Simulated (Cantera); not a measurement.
## Si₂H₆ + O₂ + H₂ (silicon oxide and oxynitride deposition)

Input: 1 mol Si₂H₆, a varied amount of O₂, 1 mol H₂, held at 1000 Pa.

Equilibrium computed with Cantera from the NASA thermochemical tables; the gas is ideal and each condensed phase is pure. Candidate condensed phases: H₂O, Si, SiO₂; 18 gas species. The feed counts by its element totals alone. Mutual solubility and eutectic melting of coexisting phases are not modelled. The tables hold silica as quartz up to 1696 K and as liquid above; real silica turns to tridymite and cristobalite and melts near 1996 K. Rates play no part.

Q: Map the stable condensed phases over T = 500, 700, 900, 1100, 1300, 1500, 1700, 1900, 2100 K and n(O₂) in mol = 0.13, 0.22, 0.31, 0.4, 0.49, 0.58, 0.66, 0.75, 0.84, 0.93, 1, 1.1.

A: 
```
T in K \ n(O₂) in mol
         0.13 0.22 0.31  0.4 0.49 0.58 0.66 0.75 0.84 0.93    1  1.1
   2100     A    A    A    A    A    A    A    A    A    A    B    B
   1900     A    A    A    A    A    A    A    A    A    A    B    C
   1700     A    A    A    A    A    A    A    A    A    A    B    C
   1500     D    D    D    D    D    D    D    D    D    D    D    D
   1300     D    D    D    D    D    D    D    D    D    D    D    D
   1100     D    D    D    D    D    D    D    D    D    D    D    D
    900     D    D    D    D    D    D    D    D    D    D    D    D
    700     D    D    D    D    D    D    D    D    D    D    D    D
    500     D    D    D    D    D    D    D    D    D    D    D    D
```
A: Si; B: gas only; C: SiO₂; D: Si + SiO₂.
